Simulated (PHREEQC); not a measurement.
## Acid mine or pickling water (model solution)

Synthetic water in mg/kgw, 20 °C, pH 3.04, pe 10.6: Na 116; K 36.3; Ca 186; Mg 64.3; Cl 184; S(6) as SO4 839; Sr 18.9; Al 4.42; Si as SiO2 0.158; Ba 2.75; Ni 0.882.

Valence states are taken as typed.

The numbers come from PHREEQC with the ion-association model, wateq4f.dat.

Each row changes one thing in this solution. Precipitation was switched off in this run.

| case | ionic strength (mol/kgw) | SO4-2 (mol/kgw) | Ca+2 (mol/kgw) | Mg+2 (mol/kgw) | CaSO4 (mol/kgw) | MgSO4 (mol/kgw) | SI of Celestite (SrSO4) | SI of Gypsum (CaSO4:2H2O) |
|---|---|---|---|---|---|---|---|---|
| as made | 0.0301 | 0.00623 | 0.00347 | 0.00193 | 0.00117 | 0.000715 | +0.09 | -0.63 |
| S(6) from 839 to 2520 mg/kgw | [?] | 0.0214 | 0.00254 | 0.00138 | [?] | [?] | +0.34 | -0.37 |
| all concentrations times 3 at the same typed pH | 0.0805 | 0.0165 | 0.00914 | 0.00502 | 0.00475 | 0.00292 | +0.70 | -0.01 |
| Mg from 64.3 to 129 mg/kgw | 0.0336 | 0.00579 | 0.00357 | 0.00400 | 0.00106 | 0.00131 | +0.05 | -0.67 |

### Question
Complete the blanks.

### Answer

- S(6) from 839 to 2520 mg/kgw, ionic strength (mol/kgw): 0.0576
- S(6) from 839 to 2520 mg/kgw, CaSO4 (mol/kgw): 0.00209
- S(6) from 839 to 2520 mg/kgw, MgSO4 (mol/kgw): 0.00126

Some of these states are supersaturated (in Barite, Celestite, for instance).
